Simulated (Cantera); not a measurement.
An isothermal, constant-pressure homogeneous reactor starts with CH4 : CO2 : N2 = 1 : 0.84 : 0.023 (molar parts), at 2073 K and 0.240 bar.

Cantera simulation using GRI-Mech 3.0 (53 species, 325 reactions); the numbers are that mechanism's predictions, not measurements.

Predict: x(CH4) at 200 s; x(CO2) at 200 s; x(C2H) at 200 s; x(CH2CO) at 200 s; x(CH2O) at 200 s.


* **x(CH4) at 200 s**: 0.000130 (gas-phase equilibrium 0.000121)
* **x(CO2) at 200 s**: 1.60e-7 (gas-phase equilibrium 1.64e-7)
* **x(C2H) at 200 s**: 3.81e-6 (gas-phase equilibrium 3.33e-6)
* **x(CH2CO) at 200 s**: 5.92e-8 (gas-phase equilibrium 5.55e-8)
* **x(CH2O) at 200 s**: 2.27e-8 (gas-phase equilibrium 2.27e-8)
